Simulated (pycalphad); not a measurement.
**Phase fractions of Al-2.16Si-8.6C (at.%)**

All values are pycalphad results on the COST 507 light-alloy database (1999) (1 atm), not direct measurements. The database dates from 1999; later assessments differ in places, in temperatures and in the compounds included. Phase fractions are per mole of atoms.

```json
[
 {"T (°C)": "1577", "liquid": "0.809", "AL4C3": "0.191", "AL8SIC7": "-", "fcc": "-", "AL4SIC4": "-", "diamond (Si)": "-"},
 {"T (°C)": "1497", "liquid": "0.804", "AL4C3": "0.196", "AL8SIC7": "-", "fcc": "-", "AL4SIC4": "-", "diamond (Si)": "-"},
 {"T (°C)": "1417", "liquid": "0.801", "AL4C3": "0.199", "AL8SIC7": "-", "fcc": "-", "AL4SIC4": "-", "diamond (Si)": "-"},
 {"T (°C)": "1337", "liquid": "0.800", "AL4C3": "0.200", "AL8SIC7": "-", "fcc": "-", "AL4SIC4": "-", "diamond (Si)": "-"},
 {"T (°C)": "1257", "liquid": "0.800", "AL4C3": "0.200", "AL8SIC7": "-", "fcc": "-", "AL4SIC4": "-", "diamond (Si)": "-"},
 {"T (°C)": "1177", "liquid": "0.799", "AL4C3": "0.201", "AL8SIC7": "-", "fcc": "-", "AL4SIC4": "-", "diamond (Si)": "-"},
 {"T (°C)": "1097", "liquid": "0.799", "AL4C3": "0.201", "AL8SIC7": "-", "fcc": "-", "AL4SIC4": "-", "diamond (Si)": "-"},
 {"T (°C)": "1017", "liquid": "0.799", "AL4C3": "0.201", "AL8SIC7": "-", "fcc": "-", "AL4SIC4": "-", "diamond (Si)": "-"},
 {"T (°C)": "937", "liquid": "0.799", "AL4C3": "0.201", "AL8SIC7": "-", "fcc": "-", "AL4SIC4": "-", "diamond (Si)": "-"},
 {"T (°C)": "857", "liquid": "0.799", "AL4C3": "0.201", "AL8SIC7": "-", "fcc": "-", "AL4SIC4": "-", "diamond (Si)": "-"},
 {"T (°C)": "777", "liquid": "0.801", "AL4C3": "0.103", "AL8SIC7": "0.096", "fcc": "-", "AL4SIC4": "-", "diamond (Si)": "-"},
 {"T (°C)": "697", "liquid": "0.803", "AL4C3": "0.009", "AL8SIC7": "0.188", "fcc": "-", "AL4SIC4": "-", "diamond (Si)": "-"},
 {"T (°C)": "617", "liquid": "0.056", "AL4C3": "-", "AL8SIC7": "0.197", "fcc": "0.748", "AL4SIC4": "-", "diamond (Si)": "-"},
 {"T (°C)": "537", "liquid": "-", "AL4C3": "-", "AL8SIC7": "0.116", "fcc": "0.805", "AL4SIC4": "0.080", "diamond (Si)": "-"},
 {"T (°C)": "457", "liquid": "-", "AL4C3": "-", "AL8SIC7": "0.071", "fcc": "0.805", "AL4SIC4": "0.124", "diamond (Si)": "-"},
 {"T (°C)": "377", "liquid": "-", "AL4C3": "-", "AL8SIC7": "0.197", "fcc": "0.796", "AL4SIC4": "-", "diamond (Si)": "0.008"},
 {"T (°C)": "297", "liquid": "-", "AL4C3": "-", "AL8SIC7": "0.197", "fcc": "0.795", "AL4SIC4": "-", "diamond (Si)": "0.009"}
]
```

Database names, with the compositions (at.%) that they take in these runs: AL4C3: Al 57 C 43; AL8SIC7: Al 50 C 44 Si 6; AL4SIC4: Al 44 C 44 Si 11.
